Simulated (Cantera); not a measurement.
Input (Python, Cantera) and output of one run.

```python
import numpy as np
import cantera as ct

gas_names = """
    Fe FeO N NO NO2 NO3 N2 N2O O O2 O3 S SN SO SO2 SO3 S2 S2O S8
""".split()
cond_names = """
    Fe(a) Fe(c) Fe(d) Fe(L) FeO(s) FeO(L) FeS(a) FeS(b) FeS(c) FeS(L) FeSO4(s) FeS2(s) Fe2O3(s)
    Fe2S3O12(s) Fe3O4(s) S(cr1) S(cr2) S(L)
""".split()


# ... load() reads the species with a 1 bar reference pressure and builds the phases ...
atoms = {
    'Fe2O3': {'Fe': 2, 'O': 3},
    'SO2': {'S': 1, 'O': 2},
    'N2': {'N': 2},
}
top_T = {'FeSO4(s)': 950, 'FeS2(s)': 1010, 'Fe2O3(s)': 1830, 'Fe2S3O12(s)': 1100, 'Fe3O4(s)': 1870}  # K; cautious upper limits of use, not melting points


# ... equilibrate(T, P, feed) seeds the gas with the atoms and calls Mixture.equilibrate('TP', solver="vcs", rtol=1e-11, max_steps=5000) ...
results = []
P = 350000  # Pa
for T in [1173, 1248, 1323, 1398, 1473, 1548, 1623, 1698, 1773]:
    for m in [0.51, 1, 2, 3.9, 7.7, 15, 30]:
        feed = {'Fe2O3': 1, 'SO2': 3.6, 'N2': m}  # mol
        mix = equilibrate(T, P, feed)
        results.append((T, P, feed, dict(zip(mix.species_names, mix.species_moles))))

for T, P, feed, n in results:
    print(f"{T:7g} {feed['N2']:10.4g}  " + (" + ".join(c for c in cond_names if n.get(c, 0) > 1e-12) or "gas only"))
```

Result:

```
   1173       0.51  Fe2O3(s) + Fe3O4(s)
   1173          1  Fe2O3(s) + Fe3O4(s)
   1173          2  Fe2O3(s) + Fe3O4(s)
   1173        3.9  Fe2O3(s) + Fe3O4(s)
   1173        7.7  Fe2O3(s) + Fe3O4(s)
   1173         15  Fe2O3(s) + Fe3O4(s)
   1173         30  Fe2O3(s) + Fe3O4(s)
   1248       0.51  Fe2O3(s) + Fe3O4(s)
   1248          1  Fe2O3(s) + Fe3O4(s)
   1248          2  Fe2O3(s) + Fe3O4(s)
   1248        3.9  Fe2O3(s) + Fe3O4(s)
   1248        7.7  Fe2O3(s) + Fe3O4(s)
   1248         15  Fe2O3(s) + Fe3O4(s)
   1248         30  Fe2O3(s) + Fe3O4(s)
   1323       0.51  Fe2O3(s) + Fe3O4(s)
   1323          1  Fe2O3(s) + Fe3O4(s)
   1323          2  Fe2O3(s) + Fe3O4(s)
   1323        3.9  Fe2O3(s) + Fe3O4(s)
   1323        7.7  Fe2O3(s) + Fe3O4(s)
   1323         15  Fe2O3(s) + Fe3O4(s)
   1323         30  Fe2O3(s) + Fe3O4(s)
   1398       0.51  Fe2O3(s) + Fe3O4(s)
   1398          1  Fe2O3(s) + Fe3O4(s)
   1398          2  Fe2O3(s) + Fe3O4(s)
   1398        3.9  Fe2O3(s) + Fe3O4(s)
   1398        7.7  Fe2O3(s) + Fe3O4(s)
   1398         15  Fe2O3(s) + Fe3O4(s)
   1398         30  Fe2O3(s) + Fe3O4(s)
   1473       0.51  Fe2O3(s) + Fe3O4(s)
   1473          1  Fe2O3(s) + Fe3O4(s)
   1473          2  Fe2O3(s) + Fe3O4(s)
   1473        3.9  Fe2O3(s) + Fe3O4(s)
   1473        7.7  Fe2O3(s) + Fe3O4(s)
   1473         15  Fe2O3(s) + Fe3O4(s)
   1473         30  Fe2O3(s) + Fe3O4(s)
   1548       0.51  Fe2O3(s) + Fe3O4(s)
   1548          1  Fe2O3(s) + Fe3O4(s)
   1548          2  Fe2O3(s) + Fe3O4(s)
   1548        3.9  Fe2O3(s) + Fe3O4(s)
   1548        7.7  Fe2O3(s) + Fe3O4(s)
   1548         15  Fe2O3(s) + Fe3O4(s)
   1548         30  Fe3O4(s)
   1623       0.51  Fe2O3(s) + Fe3O4(s)
   1623          1  Fe2O3(s) + Fe3O4(s)
   1623          2  Fe2O3(s) + Fe3O4(s)
   1623        3.9  Fe3O4(s)
   1623        7.7  Fe3O4(s)
   1623         15  Fe3O4(s)
   1623         30  Fe3O4(s)
   1698       0.51  Fe3O4(s)
   1698          1  Fe3O4(s)
   1698          2  Fe3O4(s)
   1698        3.9  Fe3O4(s)
   1698        7.7  Fe3O4(s)
   1698         15  Fe3O4(s)
   1698         30  Fe3O4(s)
   1773       0.51  Fe3O4(s)
   1773          1  Fe3O4(s)
   1773          2  Fe3O4(s)
   1773        3.9  Fe3O4(s)
   1773        7.7  Fe3O4(s)
   1773         15  Fe3O4(s)
   1773         30  Fe3O4(s)
```

These are equilibrium values from Cantera (NASA tables, ideal gas, pure condensed phases), not measurements of a reactor. Mutual solubility and eutectic melting of coexisting phases are not modelled.
